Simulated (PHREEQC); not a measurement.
PHREEQC input (ion-association model, wateq4f.dat):

```
SOLUTION_SPECIES
  PO4-3 + 3H+ = H3PO4  # constants of phreeqc.dat
    -log_k 21.721
    -delta_h -10.1 kJ
SOLUTION 1
  temp 20
  units mol/kgw
  pH 7 charge
  P 0.16
  Na 0.16
END
```

Output (species under 1e-10 mol/kgw left out):

```
Initial solution 1.

-----------------------------Solution composition------------------------------

	Elements           Molality       Moles

	Na                1.600e-01   1.600e-01
	P                 1.600e-01   1.600e-01

----------------------------Description of solution----------------------------

                                       pH  =   4.423      Charge balance
                                       pe  =   4.000
                        Activity of water  =   0.995
                 Ionic strength (mol/kgw)  =   1.606e-01
                       Mass of water (kg)  =   1.000e+00
                 Total alkalinity (eq/kg)  =   6.001e-16
                       Temperature (°C)  =  20.00
                  Electrical balance (eq)  =  -4.054e-15
 Percent error, 100*(Cat-|An|)/(Cat+|An|)  =  -0.00
                               Iterations  =  10
                                  Total H  = 1.113324e+02
                                  Total O  = 5.614622e+01

----------------------------Distribution of species----------------------------

                                               Log       Log       Log    mole V
   Species          Molality    Activity  Molality  Activity     Gamma  cm³/mol

   H+              4.675e-05   3.775e-05    -4.330    -4.423    -0.093      0.00
   OH-             2.462e-10   1.789e-10    -9.609    -9.747    -0.139     (0)
   H2O             5.551e+01   9.946e-01     1.744    -0.002     0.000     18.05
Na            1.600e-01
   Na+             1.599e-01   1.211e-01    -0.796    -0.917    -0.121     (0)
   NaHPO4-         5.991e-05   4.559e-05    -4.223    -4.341    -0.119     (0)
P             1.600e-01
   H2PO4-          1.587e-01   1.208e-01    -0.799    -0.918    -0.119     (0)
   H3PO4           6.090e-04   6.320e-04    -3.215    -3.199     0.016     (0)
   HPO4-2          5.959e-04   1.931e-04    -3.225    -3.714    -0.489     (0)
   NaHPO4-         5.991e-05   4.559e-05    -4.223    -4.341    -0.119     (0)

------------------------------Saturation indices-------------------------------

  Phase               SI** log IAP   log K(293 K,   1 atm)

  H2(g)           -16.85    -19.97   -3.13  H2
  H2O(g)           -1.64     -0.00    1.64  H2O
  O2(g)           -51.22    -54.08   -2.85  O2

**For a gas, SI = log10(fugacity). Fugacity = pressure * phi / 1 atm.
  For ideal gases, phi = 1.
```

This is a speciation only: nothing precipitates in the calculation. H3PO4, which wateq4f.dat lacks, is added to it with the constant of phreeqc.dat. Rows of some solids may be left out of the saturation table. The pe isn't typed and stays at its default of 4, so the indices of metals, sulfur and redox gases mean little.
